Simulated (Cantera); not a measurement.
Cantera run:

```python
import numpy as np
import cantera as ct

gas_names = """
    C CCL CCL2 CCL3 CCL4 CH CHCL CHCL3 CH2 CH2CL2 CH3 CH3CL CH4 C2 C2CL2 C2CL4 C2CL6 C2H C2HCL
    C2H2,acetylene C2H2,vinylidene C2H3,vinyl C2H4 C2H5 C2H6 C3 C3H3,propargyl C3H4,allene C3H4,propyne
    C3H4,cyclo- C3H5,allyl C3H6,propylene C3H6,cyclo- C3H7,n-propyl C3H7,i-propyl C3H8 C4 C4H2
    C4H4,1,3-cyclo- C4H6,butadiene C4H6,2-butyne C4H6,cyclo- C4H8,1-butene C4H8,cis2-buten
    C4H8,tr2-butene C4H8,isobutene C4H8,cyclo- C4H9,n-butyl C4H9,i-butyl C4H9,s-butyl C4H9,t-butyl
    C4H10,isobutane C4H10,n-butane C5 C5H6,1,3cyclo- C5H8,cyclo- C5H10,1-pentene C5H10,cyclo-
    C5H11,pentyl C5H11,t-pentyl C5H12,n-pentane C5H12,i-pentane CH3C(CH3)2CH3 C6H2 C6H5,phenyl C6H6
    C6H10,cyclo- C6H12,1-hexene C6H12,cyclo- C6H13,n-hexyl C7H7,benzyl C7H8 C7H14,1-heptene
    C7H15,n-heptyl C7H16,n-heptane C8H8,styrene C8H10,ethylbenz C8H16,1-octene C8H17,n-octyl
    C8H18,isooctane C8H18,n-octane C9H19,n-nonyl C10H8,naphthale C10H21,n-decyl C12H9,o-bipheny
    C12H10,bipheny CL CL2 H HCL H2 Si SiC SiC2 SiC4H12 SiCL SiCL2 SiCL3 SiCL4 SiH SiHCL3 SiH2 SiH2CL2
    SiH3 SiH3CL SiH4 Si2 Si2C Si3
""".split()
cond_names = """
    C(gr) C6H6(L) C7H8(L) C8H18(L),n-octa Si(cr) Si(L) SiC(b)
""".split()


def load(file, names, dense=False):
    # The tables refer to 1 bar. Condensed volumes are neglected.
    table = {s.name: s for s in ct.Species.list_from_file(file)}
    out = []
    for n in names:
        d = dict(table[n].input_data)
        d["thermo"] = dict(d["thermo"], **{"reference-pressure": 1e5})
        if dense:
            d["equation-of-state"] = {"model": "constant-volume", "density": "1e6 g/cm^3"}
        out.append(ct.Species.from_dict(d))
    return out


gas = ct.Solution(thermo="ideal-gas", species=load("nasa_gas.yaml", gas_names))
cond = {s.name: ct.Solution(thermo="fixed-stoichiometry", species=[s], name=s.name)
        for s in load("nasa_condensed.yaml", cond_names, dense=True)}
atoms = {
    'SiH2Cl2': {'Si': 1, 'H': 2, 'CL': 2},
    'C2H2': {'C': 2, 'H': 2},
    'H2': {'H': 2},
}
top_T = {'C(gr)': 4500, 'SiC(b)': 3050}  # K; cautious upper limits of use, not melting points


def equilibrate(T, P, feed):
    n = {}
    for name, mol in feed.items():
        for a, k in atoms[name].items():
            n[a] = n.get(a, 0.0) + k * mol
    gas.TPX = T, P, n
    mass = sum(n.values()) * gas.mean_molecular_weight
    gas.equilibrate("TP")
    valid = [c for c in cond.values() if c.min_temp <= T <= top_T.get(c.name, c.max_temp)]
    mix = ct.Mixture([(gas, mass / gas.mean_molecular_weight)] + [(c, 0.0) for c in valid])
    mix.T, mix.P = T, P
    mix.equilibrate("TP", solver="vcs", rtol=1e-11, max_steps=5000)
    return mix


results = []
feed = {'SiH2Cl2': 1, 'C2H2': 0.015, 'H2': 310}  # mol
P = 10000  # Pa
for T in [1400, 1550, 1700, 1850, 2000, 2150, 2300, 2450, 2600]:
    mix = equilibrate(T, P, feed)
    results.append((T, P, feed, dict(zip(mix.species_names, mix.species_moles))))

top = {s: max(r[3][s] / sum(r[3][g] for g in gas_names) for r in results) for s in gas_names}
cols = sorted((s for s in top if top[s] > 1e-06), key=lambda s: -top[s])[:9]
seen = [c for c in cond_names if any(r[3].get(c, 0) > 1e-12 for r in results)]
print("log10 of partial pressures in bar; condensed amounts in mol")
print(f"{'T/K':>10s}" + "".join(f"{s[:9]:>10s}" for s in cols + seen))
for T, P, feed, n in results:
    ng = sum(n[g] for g in gas_names)
    print(f"{T:10.4g}" + "".join(f"{np.log10(max(n[s] / ng * P / 1e5, 1e-99)):10.3f}" for s in cols)
          + "".join(f"{n.get(c, 0):10.4g}" for c in seen))
```

Result:

```
log10 of partial pressures in bar; condensed amounts in mol
       T/K        H2         H       HCL        Si        CL       SiH      SiH2     SiCL2      Si2C    Si(cr)     Si(L)    SiC(b)
      1400    -1.003    -5.814    -3.209    -9.085    -8.105    -8.888    -7.427    -4.946   -12.269    0.9342         0   0.02936
      1550    -1.003    -5.003    -3.211    -7.479    -7.309    -7.560    -6.557    -4.896   -10.131    0.9294         0   0.02945
      1700    -1.003    -4.333    -3.212    -6.168    -6.652    -6.480    -5.851    -4.868    -8.388         0    0.9197   0.02947
      1850    -1.004    -3.770    -3.210    -5.191    -6.096    -5.696    -5.379    -4.956    -7.052         0    0.8934   0.02895
      2000    -1.005    -3.291    -3.211    -4.361    -5.625    -5.032    -4.979    -5.037    -5.923         0    0.7298   0.02402
      2150    -1.010    -2.880    -3.217    -3.652    -5.222    -4.468    -4.643    -5.119    -5.119         0         0         0
      2300    -1.017    -2.523    -3.216    -3.590    -4.864    -4.533    -4.907    -5.730    -5.487         0         0         0
      2450    -1.032    -2.213    -3.230    -3.564    -4.560    -4.624    -5.177    -6.317    -6.035         0         0         0
      2600    -1.057    -1.944    -3.259    -3.559    -4.301    -4.729    -5.445    -6.875    -6.600         0         0         0
```

Cantera equilibrium calculation (NASA polynomials, part measured and part estimated; ideal gas, pure solids and liquids). Mutual solubility and eutectic melting of coexisting phases are not modelled. The tables' values for SiCl are old estimates; treat these amounts as uncertain. Gases not in the tables: Si2H6 and higher silanes.
